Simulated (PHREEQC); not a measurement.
Part of a PHREEQC output (ion-association model, wateq4f.dat) (species under 1e-09 mol/kgw left out):

```
Initial solution 1.

-----------------------------Solution composition------------------------------

	Elements           Molality       Moles

	N(5)              1.100e-04   1.100e-04
	Na                8.600e-02   8.600e-02
	P                 8.600e-02   8.600e-02
	S(6)              5.300e-05   5.300e-05
	Zn                5.300e-05   5.300e-05

----------------------------Description of solution----------------------------

                                       pH  =   4.469      Charge balance
                                       pe  =   4.000
                        Activity of water  =   0.997
                 Ionic strength (mol/kgw)  =   8.662e-02
                       Mass of water (kg)  =   1.000e+00
                 Total alkalinity (eq/kg)  =  -1.100e-04
                       Temperature (°C)  =  65.00
                  Electrical balance (eq)  =   1.198e-10
 Percent error, 100*(Cat-|An|)/(Cat+|An|)  =   0.00
                               Iterations  =   9
                                  Total H  = 1.111845e+02
                                  Total O  = 5.585076e+01

----------------------------Distribution of species----------------------------

                                               Log       Log       Log    mole V
   Species          Molality    Activity  Molality  Activity     Gamma  cm³/mol

   H+              4.140e-05   3.396e-05    -4.383    -4.469    -0.086      0.00
   OH-             4.666e-09   3.534e-09    -8.331    -8.452    -0.121     (0)
   H2O             5.551e+01   9.971e-01     1.744    -0.001     0.000     18.37
N(5)          1.100e-04
   NO3-            1.100e-04   8.243e-05    -3.959    -4.084    -0.125     (0)
Na            8.600e-02
   Na+             8.597e-02   6.674e-02    -1.066    -1.176    -0.110     (0)
   NaHPO4-         2.466e-05   1.932e-05    -4.608    -4.714    -0.106     (0)
   NaSO4-          8.584e-06   6.726e-06    -5.066    -5.172    -0.106     (0)
P             8.600e-02
   H2PO4-          8.507e-02   6.666e-02    -1.070    -1.176    -0.106     (0)
   H3PO4           4.974e-04   5.075e-04    -3.303    -3.295     0.009     (0)
   HPO4-2          4.043e-04   1.485e-04    -3.393    -3.828    -0.435     (0)
   NaHPO4-         2.466e-05   1.932e-05    -4.608    -4.714    -0.106     (0)
S(6)          5.300e-05
   SO4-2           4.413e-05   1.608e-05    -4.355    -4.794    -0.438     (0)
   NaSO4-          8.584e-06   6.726e-06    -5.066    -5.172    -0.106     (0)
   HSO4-           1.853e-07   1.431e-07    -6.732    -6.845    -0.112     (0)
   ZnSO4           1.002e-07   1.022e-07    -6.999    -6.991     0.009     (0)
Zn            5.300e-05
   Zn+2            5.289e-05   2.067e-05    -4.277    -4.685    -0.408     (0)
   ZnSO4           1.002e-07   1.022e-07    -6.999    -6.991     0.009     (0)
   ZnOH+           1.248e-08   9.659e-09    -7.904    -8.015    -0.111     (0)

------------------------------Saturation indices-------------------------------

  Phase               SI** log IAP   log K(338 K,   1 atm)

  Bianchite        -7.71     -9.49   -1.78  ZnSO4:6H2O
  Goslarite        -7.81     -9.49   -1.67  ZnSO4:7H2O
  H2(g)           -16.94    -20.24   -3.30  H2
  H2O(g)           -0.60     -0.00    0.60  H2O
  Mirabilite       -7.69     -7.16    0.53  Na2SO4:10H2O
  O2(g)           -37.44    -40.52   -3.08  O2
  Thenardite       -6.92     -7.14   -0.23  Na2SO4
  Zincite(c)       -4.99      4.25    9.24  ZnO
  Zincosite       -10.82     -9.48    1.35  ZnSO4
  Zn(NO3)2:6H2O   -16.78    -12.86    3.92  Zn(NO3)2:6H2O
  Zn(OH)2-a        -8.20      4.25   12.45  Zn(OH)2
  Zn(OH)2-b        -7.50      4.25   11.75  Zn(OH)2
  Zn(OH)2-c        -7.95      4.25   12.20  Zn(OH)2
  Zn(OH)2-e        -7.25      4.25   11.50  Zn(OH)2
  Zn(OH)2-g        -7.46      4.25   11.71  Zn(OH)2
  Zn2(OH)2SO4     -12.73     -5.23    7.50  Zn2(OH)2SO4
  Zn3(PO4)2:4w     -4.82    -36.86  -32.04  Zn3(PO4)2:4H2O
  Zn3O(SO4)2      -28.35    -14.70   13.64  ZnO:2ZnSO4
  Zn4(OH)6SO4     -25.13      3.27   28.40  Zn4(OH)6SO4
  ZnMetal         -35.25    -12.68   22.57  Zn
  ZnO(a)           -7.06      4.25   11.31  ZnO
  ZnSO4:H2O        -7.99     -9.48   -1.49  ZnSO4:H2O

**For a gas, SI = log10(fugacity). Fugacity = pressure * phi / 1 atm.
  For ideal gases, phi = 1.
```

What share of the S does its main species hold, and what mean charge does dissolved S carry?

SO4-2 holds 83 % of the S; over all its species the charge per S is -1.83.

Precipitation was switched off in this run. Species that the database lacks are ignored. H3PO4, which wateq4f.dat lacks, is added to it with the constant of phreeqc.dat. At this temperature some constants are extrapolated from 25 °C, and those without enthalpy data are left unchanged. The database has no phosphate complexes of Zn. Rows of some solids may be left out of the saturation table. The pe isn't typed and stays at its default of 4, so the indices of metals, sulfur and redox gases mean little. Solids whose constants lack an enthalpy keep their 25 °C log K in the table.
